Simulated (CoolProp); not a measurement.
A simple Rankine cycle with isopentane: condensing at 329.15 K, boiler at 2.87 MPa, turbine inlet 464.8 K, turbine efficiency 0.65, pump efficiency 0.8, no recuperator. Each further row changes one setting.

Values from CoolProp's reference Helmholtz-energy equation of state, Lemmon 2006. It is a short technical equation, of lower accuracy than the large ones.

```csv
case,thermal efficiency (%),net work (kJ/kg),heat in (kJ/kg),turbine exit temperature (K),volume ratio over the turbine
as stated,(withheld),59.8,535,(withheld),16.1
turbine inlet 484.8 K,(withheld),66.1,598,(withheld),(withheld)
condensing temperature 321.15 K,(withheld),(withheld),554,(withheld),20.2
boiler pressure 2.01 MPa,10.1,57.2,568,421.7,9.44
turbine efficiency 0.55,9.3,49.7,535,410.1,16.3
```

### Question
Fill in the missing entries.

### Answer

- as stated, thermal efficiency (%): 11.2
- as stated, turbine exit temperature (K): 405.5
- turbine inlet 484.8 K, thermal efficiency (%): 11.1
- turbine inlet 484.8 K, turbine exit temperature (K): 430.9
- turbine inlet 484.8 K, volume ratio over the turbine: 14.5
- condensing temperature 321.15 K, thermal efficiency (%): 12.0
- condensing temperature 321.15 K, net work (kJ/kg): 66.2
- condensing temperature 321.15 K, turbine exit temperature (K): 401.9
